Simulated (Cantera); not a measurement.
A closed system holds: 1 mol C₂H₅OH, 0.13 mol CO₂, 7.8 mol H₂, at 101000 Pa.

Equilibrium computed with Cantera from the NASA thermochemical tables; the gas is ideal and each condensed phase is pure. Candidate condensed phases: C, C₆H₆, C₇H₈, C₈H₁₈, H₂O; 110 gas species. Equilibrium is a limit: real reactors are often held back by kinetics, nucleation or transport. All values below are at 2373 K.

Base state: H₂ 0.878, CO 0.104, H 0.0130, C₂H₂ (acetylene) 0.00540, CH₄ 0.000146, CH₃ 3.99e-5, C₄H₂ 1.36e-5 (mole fractions); condensed: C(graphite).

### Question
What changes in the equilibrium state with this change: C₂H₅OH replaced by acetone?

### Answer
| species | before | after |
|---|---|---|
| H₂ | 0.878 | 0.878 |
| CO | 0.104 | 0.104 |
| H | 0.0130 | 0.0130 |
| CH₃ | 3.99e-5 | 3.99e-5 |
| C₄H₂ | 1.36e-5 | 1.36e-5 |
| C₂H₂ (acetylene) | 0.00540 | 0.00540 |
| CH₄ | 0.000146 | 0.000146 |
| C(graphite), mol | 0.736 | 1.74 |
The feed counts by its element totals alone.
